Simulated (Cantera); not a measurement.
Standard-state values (1 bar) from the NASA 1993 polynomials, evaluated with Cantera. Values are per mole of reaction as written; species without (g) are pure solids or liquids, kept so even where they would boil at 1 bar.

2 CrN ⇌ Cr2N + N(g)

```
T (K)  ΔH° (kJ)  ΔS° (J/K)  ΔG° (kJ)  log10 K
-----  --------  ---------  --------  -------
798       580.7      140.6     468.5   -30.67
998       581.4      141.4     440.3   -23.05
1198          ?          ?         ?        ?
1398          ?          ?         ?        ?
1598      587.1      145.7     354.3   -11.58
1798      590.1      147.5     325.0    -9.44
```

Task: Complete the blanks.

Result: 
- 1198, ΔH° (kJ): 582.8
- 1198, ΔS° (J/K): 142.6
- 1198, ΔG° (kJ): 411.9
- 1198, log10 K: -17.96
- 1398, ΔH° (kJ): 584.7
- 1398, ΔS° (J/K): 144.1
- 1398, ΔG° (kJ): 383.3
- 1398, log10 K: -14.32
